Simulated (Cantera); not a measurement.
What does this Cantera script print?

```python
import numpy as np
import cantera as ct

gas_names = """
    F2 O
""".split()
cond_names = """
    SrO(s) SrO(L) SrF2(s) SrF2(L)
""".split()


# ... load() reads the species with a 1 bar reference pressure and builds the phases ...
species = {s.name: s for s in load("nasa_gas.yaml", gas_names) + load("nasa_condensed.yaml", cond_names)}
# Each term lists the table entries of one substance; the one whose range holds T is used.
reactions = {
    'SrO + F2(g) = O(g) + SrF2':
        [(-1, ['SrO(s)', 'SrO(L)']), (-1, ['F2']), (1, ['O']), (1, ['SrF2(s)', 'SrF2(L)'])],
}


def pick(names, T):
    return next(species[n] for n in names if species[n].thermo.min_temp <= T <= species[n].thermo.max_temp)


results = []
for label, terms in reactions.items():
    print(label)
    print("     T/K   dH/kJ  dS/(J/K)   dG/kJ   log10 K")
    for T in [2075, 2175, 2275, 2375, 2475]:
        used = [(nu, pick(names, T)) for nu, names in terms]
        dH = sum(nu * s.thermo.h(T) for nu, s in used) / 1e6
        dS = sum(nu * s.thermo.s(T) for nu, s in used) / 1e3
        dG = dH - T * dS / 1e3
        logK = -dG * 1e6 / (ct.gas_constant * T * np.log(10))
        results.append((label, T, dH, dS, dG, logK, [s.name for _, s in used]))
        print(f"{T:8g} {dH:8.1f} {dS:8.1f} {dG:8.1f} {logK:8.2f}")
```

Output:

```
SrO + F2(g) = O(g) + SrF2
     T/K   dH/kJ  dS/(J/K)   dG/kJ   log10 K
    2075   -300.3     42.9   -389.3     9.80
    2175   -298.7     43.7   -393.6     9.45
    2275   -297.0     44.4   -398.0     9.14
    2375   -295.5     45.1   -402.5     8.85
    2475   -294.0     45.7   -407.0     8.59
```

Standard-state values (1 bar) from the NASA 1993 polynomials, evaluated with Cantera. Condensed species are held in their standard states even where they would react or evaporate.
